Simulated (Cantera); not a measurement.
**Thermodynamics of thermal oxidation and active oxidation of silicon, feed Si + N2O + H2**

Input: 1 mol Si, a varied amount of N2O, 71 mol H2, held at 51.0 Pa.

Cantera equilibrium calculation (NASA polynomials, part measured and part estimated; ideal gas, pure solids and liquids). Candidate condensed phases: H2O, Si, SiO2, Si2N2O, Si3N4; 35 gas species. Mutual solubility and eutectic melting of coexisting phases are not modelled. The tables hold silica as quartz up to 1696 K and as liquid above; real silica turns to tridymite and cristobalite and melts near 1996 K. Equilibrium is a limit: real reactors are often held back by kinetics, nucleation or transport.

Stable condensed phases:

```
T in K \ n(N2O) in mol
         0.048 0.065 0.088  0.12  0.16  0.22  0.31  0.42  0.57  0.78   1.1   1.4     2
   1725      A     A     A     A     A     A     A     A     A     A     B     B     B
   1700      A     A     A     A     A     A     A     A     A     A     B     B     B
   1675      A     A     A     A     A     A     A     A     A     A     B     B     B
   1650      A     A     A     A     A     A     A     A     A     A     B     B     C
   1625      A     A     A     A     A     A     A     A     A     A     B     B     C
   1600      A     A     A     A     A     A     A     A     A     A     B     C     C
   1575      A     A     A     A     A     A     A     A     A     A     B     C     C
   1550      A     A     A     A     A     A     A     A     A     A     C     C     C
   1525      A     A     A     A     A     A     A     A     A     A     C     C     C
   1500      A     A     A     A     A     A     A     A     A     A     C     C     C
   1475      A     A     A     A     A     A     A     A     D     E     C     C     C
```

A: Si; B: gas only; C: SiO2; D: Si + Si2N2O; E: Si2N2O.
